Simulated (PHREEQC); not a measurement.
0.17 mol of Pyrite (FeS2) reacts with 1 kg of water at 25 °C by the database's rate law, with log area -0.2 (m² per mol), exponents 0.67, 0.5 (O2) and -0.11 (H+). Oxygen is held at 0.21 atm. CO2 from the air is kept out. Solids allowed: Hematite. Others were left out.

Equilibrium calculation in PHREEQC: ion-association model, phreeqc.dat.

```csv
time (s),pH,dissolved Fe (mol/kgw),dissolved S (mol/kgw),Hematite (mol)
200,6.89,0,2.59e-8,6.47e-9
317,6.83,0,4.08e-8,1.02e-8
502,6.74,0,6.38e-8,1.60e-8
796,6.62,0,9.94e-8,2.49e-8
1260,6.47,0,1.54e-7,3.84e-8
2000,6.31,1.32e-14,2.37e-7,5.93e-8
3170,6.13,1.85e-14,3.64e-7,9.09e-8
5020,5.95,2.65e-14,5.55e-7,1.39e-7
7960,5.77,3.89e-14,8.46e-7,2.11e-7
12600,5.59,5.77e-14,1.29e-6,3.21e-7
20000,5.41,8.66e-14,1.96e-6,4.89e-7
31700,5.23,1.31e-13,2.97e-6,7.42e-7
50200,5.05,1.99e-13,4.50e-6,1.13e-6
79600,4.87,3.04e-13,6.83e-6,1.71e-6
126000,4.69,4.68e-13,1.03e-5,2.59e-6
200000,4.51,7.31e-13,1.57e-5,3.92e-6
```

Hematite from the start (pH 6.89).

Species that the database lacks are ignored.
